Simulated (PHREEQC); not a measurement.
Part of a PHREEQC output (ion-association model, wateq4f.dat) (species under 1e-09 mol/kgw left out):

```
Initial solution 1.

-----------------------------Solution composition------------------------------

	Elements           Molality       Moles

	B                 1.800e-03   1.800e-03
	Cl                8.300e-03   8.300e-03
	F                 2.440e-01   2.440e-01
	N(-3)             3.800e-02   3.800e-02
	Si                1.900e-02   1.900e-02

----------------------------Description of solution----------------------------

                                       pH  =   1.930      Charge balance
                                       pe  =   4.000
                        Activity of water  =   0.997
                 Ionic strength (mol/kgw)  =   7.124e-02
                       Mass of water (kg)  =   1.000e+00
                 Total alkalinity (eq/kg)  =  -2.143e-01
                       Temperature (°C)  =  80.00
                  Electrical balance (eq)  =  -1.943e-15
 Percent error, 100*(Cat-|An|)/(Cat+|An|)  =  -0.00
                               Iterations  =  12
                                  Total H  = 1.112974e+02
                                  Total O  = 5.550624e+01

----------------------------Distribution of species----------------------------

                                               Log       Log       Log    mole V
   Species          Molality    Activity  Molality  Activity     Gamma  cm³/mol

   H+              1.424e-02   1.174e-02    -1.846    -1.930    -0.084      0.00
   H2O             5.551e+01   9.966e-01     1.744    -0.001     0.000     18.54
B             1.800e-03
   BF4-            1.780e-03   1.337e-03    -2.750    -2.874    -0.124     (0)
   BF3OH-          1.837e-05   1.380e-05    -4.736    -4.860    -0.124     (0)
   BF2(OH)2-       1.550e-06   1.164e-06    -5.810    -5.934    -0.124     (0)
   H3BO3           3.235e-07   3.289e-07    -6.490    -6.483     0.007     (0)
Cl            8.300e-03
   Cl-             8.300e-03   6.372e-03    -2.081    -2.196    -0.115     (0)
F             2.440e-01
   HF              1.100e-01   1.118e-01    -0.959    -0.951     0.007     (0)
   SiF6-2          1.900e-02   7.221e-03    -1.721    -2.141    -0.420     (0)
   H2F2            3.658e-03   3.719e-03    -2.437    -2.430     0.007     (0)
   F-              2.802e-03   2.146e-03    -2.552    -2.668    -0.116     (0)
   BF4-            1.780e-03   1.337e-03    -2.750    -2.874    -0.124     (0)
   HF2-            1.343e-03   1.029e-03    -2.872    -2.988    -0.116     (0)
   BF3OH-          1.837e-05   1.380e-05    -4.736    -4.860    -0.124     (0)
   BF2(OH)2-       1.550e-06   1.164e-06    -5.810    -5.934    -0.124     (0)
N(-3)         3.800e-02
   NH4+            3.800e-02   2.962e-02    -1.420    -1.528    -0.108     (0)
   NH3             3.731e-08   3.731e-08    -7.428    -7.428     0.000     (0)
Si            1.900e-02
   SiF6-2          1.900e-02   7.221e-03    -1.721    -2.141    -0.420     (0)
   H4SiO4          1.793e-07   1.823e-07    -6.746    -6.739     0.007     (0)

------------------------------Saturation indices-------------------------------

  Phase               SI** log IAP   log K(353 K,   1 atm)

  Chalcedony       -3.72     -6.74   -3.01  SiO2
  Cristobalite     -3.78     -6.74   -2.96  SiO2
  H2(g)           -11.86    -15.21   -3.35  H2
  H2O(g)           -0.31     -0.00    0.31  H2O
  NH3(g)           -8.27     -7.43    0.84  NH3
  O2(g)           -43.87    -46.97   -3.11  O2
  Quartz           -3.44     -6.74   -3.30  SiO2
  Silicagel        -4.23     -6.74   -2.51  SiO2
  SiO2(a)          -4.41     -6.74   -2.33  SiO2

**For a gas, SI = log10(fugacity). Fugacity = pressure * phi / 1 atm.
  For ideal gases, phi = 1.
```

Q: What share of the B does its main species hold, and what mean charge does dissolved B carry?

A: BF4- holds 99 % of the B; over all its species the charge per B is -1.00.

No solid was allowed to form. Away from 25 °C the constants follow the database's enthalpies or fits; those with neither stay at their 25 °C values. SiF6-2 is the database's only silicon fluoride. Real BF4- forms and hydrolyses slowly; the run takes it at equilibrium. Rows of some solids may be left out of the saturation table. The pe isn't typed and stays at its default of 4, so the indices of metals, sulfur and redox gases mean little. Solids whose constants lack an enthalpy keep their 25 °C log K in the table.
